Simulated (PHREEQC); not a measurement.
**Leach liquor**

Solution (25 °C): 0.087 mol HCl, 0.0016 mol FeSO4 and 0.00074 mol Fe2(SO4)3 per kg of water. Closed to the air; pH follows from the charge balance.

Computed with PHREEQC (ion-association model, phreeqc.dat).

Question: Give the saturation index SI = log(IAP/K) of Goethite (FeOOH), Fe(OH)3(a) (Fe(OH)3), Hematite (Fe2O3), Melanterite (FeSO4:7H2O), before anything precipitates. Which could form?

Answer: Goethite +0.40; Fe(OH)3(a) -5.50; Hematite +2.80; Melanterite -4.56. Supersaturated: Goethite, Hematite. (pH 1.16.)
